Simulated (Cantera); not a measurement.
**Gas-phase reforming**

An isothermal, constant-pressure homogeneous reactor starts with 37.0 % CH4, 63.0 % CO2, at 1400 K and 0.300 bar.

Detailed kinetics in Cantera: GRI-Mech 3.0 (53 species, 325 reactions).

```tsv
t (s)	x CH4	x CO2	x H2O2	x CH3	x O2	x OH	x CH2CO
0.000400	0.370	0.630	<1e-12	6.27e-6	<1e-12	3.47e-11	<1e-12
0.000972	0.370	0.630	<1e-12	1.46e-5	<1e-12	3.60e-11	<1e-12
0.00236	0.370	0.630	<1e-12	2.87e-5	<1e-12	4.08e-11	<1e-12
0.00574	0.370	0.630	<1e-12	3.99e-5	<1e-12	4.81e-11	<1e-12
0.0139	0.370	0.630	<1e-12	4.97e-5	<1e-12	6.09e-11	2.82e-12
0.0339	0.370	0.630	<1e-12	6.59e-5	<1e-12	1.01e-10	2.86e-11
0.0823	0.368	0.629	<1e-12	8.69e-5	<1e-12	2.38e-10	3.63e-10
0.200	0.364	0.628	<1e-12	9.90e-5	<1e-12	6.92e-10	5.17e-9
0.486	0.353	0.622	<1e-12	9.32e-5	<1e-12	1.90e-9	7.21e-8
1.18	0.329	0.605	<1e-12	8.09e-5	<1e-12	4.79e-9	5.92e-7
2.87	0.284	0.561	<1e-12	6.73e-5	<1e-12	1.18e-8	2.91e-6
6.97	0.208	0.460	<1e-12	5.34e-5	<1e-12	2.95e-8	1.16e-5
16.9	0.109	0.310	<1e-12	3.54e-5	<1e-12	6.34e-8	3.07e-5
41.2	0.0457	0.209	<1e-12	1.83e-5	<1e-12	8.40e-8	3.02e-5
100	0.0321	0.155	<1e-12	1.21e-5	<1e-12	6.62e-8	1.38e-5
```
x: mole fraction; the columns are a selection and need not sum to one.

Equilibrium at this temperature and pressure: CH4 3.19e-7, CO2 0.0613, H2O2 <1e-12, CH3 9.82e-11, O2 <1e-12, OH 2.68e-8, CH2CO 3.86e-12 (gas phase only).
